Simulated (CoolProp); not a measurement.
A single-stage vapour-compression cycle with the fluid: evaporating at 282.15 K (dew point), condensing at 339.15 K (bubble point), superheat 10 K, subcooling 5 K, compressor efficiency 0.9, no pressure losses. The same conditions are run with several fluids, on thermodynamics alone (safety and materials aside).

Model: reference Helmholtz-energy equation of state of each fluid (isopentane: Lemmon 2006; n-pentane: Thol 2019; R365MFC: Lemmon 2016; cis-2-butene: Lemmon 2005; hydrogen sulfide: Lemmon 2006; R134a: Tillner-Roth 1994), in CoolProp.

### Question
Rank isopentane, n-pentane, R365MFC, cis-2-butene, hydrogen sulfide, R134a by cooling COP, highest first.

### Answer
cis-2-butene (3.68), n-pentane (3.64), isopentane (3.59), R365MFC (3.55), R134a (3.24), hydrogen sulfide (3.20)

```tsv
fluid	pressure ratio	discharge temperature (K)	refrigerating effect (kJ/kg)	volumetric capacity (kJ/m³)
isopentane	6.39	339.2	252	386
n-pentane	7.01	340.1	272	298
R365MFC	8.30	339.1	139	245
cis-2-butene	5.44	355.7	304	903
hydrogen sulfide	3.67	415.7	338	7180
R134a	4.82	356.5	124	2310
```

The compression ends wet for: isopentane; R365MFC.
